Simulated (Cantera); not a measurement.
An isothermal, constant-pressure homogeneous reactor starts with C2H6 : O2 : N2 = 0.026 : 0.0045 : 1 (molar parts), at 1150 K and 560000 Pa.

Model: GRI-Mech 3.0 (53 species, 325 reactions), integrated in Cantera. GRI-Mech 3.0 stops at C3 and has no aromatics, soot or wall deposition, so with more carbon than oxygen in the feed, carbon stays in small species such as C2H2 where larger ones or solid carbon would form.

x: mole fraction; the columns are a selection and need not sum to one.

```tsv
t (s)	x C2H6	x O2	x NO2	x N2O	x C2H	x CO
3.00e-6	0.0252	0.00437	<1e-12	<1e-12	<1e-12	<1e-12
7.44e-6	0.0252	0.00437	<1e-12	<1e-12	<1e-12	<1e-12
1.85e-5	0.0252	0.00437	<1e-12	<1e-12	<1e-12	<1e-12
4.58e-5	0.0252	0.00437	<1e-12	<1e-12	<1e-12	1.61e-12
0.000114	0.0252	0.00437	<1e-12	<1e-12	<1e-12	4.27e-11
0.000282	0.0252	0.00436	<1e-12	1.00e-11	<1e-12	1.31e-9
0.000698	0.0252	0.00435	<1e-12	7.68e-11	<1e-12	3.40e-8
0.00173	0.0248	0.00430	<1e-12	4.36e-10	<1e-12	8.79e-7
0.00430	0.0225	0.00393	<1e-12	2.03e-9	<1e-12	3.23e-5
0.0107	0.00995	0.00110	2.34e-12	5.93e-9	3.46e-12	0.00174
0.0264	[?]	[?]	<1e-12	6.74e-9	<1e-12	[?]
0.0655	0.00200	5.47e-6	<1e-12	6.51e-9	<1e-12	0.00369
0.163	0.000988	1.23e-7	<1e-12	5.91e-9	<1e-12	0.00383
0.403	0.000641	1.27e-10	<1e-12	4.79e-9	<1e-12	0.00387
1.00	0.000571	<1e-12	<1e-12	2.93e-9	<1e-12	0.00387
```

What belongs in the gaps?


- 0.0264, x C2H6: 0.00394
- 0.0264, x O2: 7.13e-5
- 0.0264, x CO: 0.00336
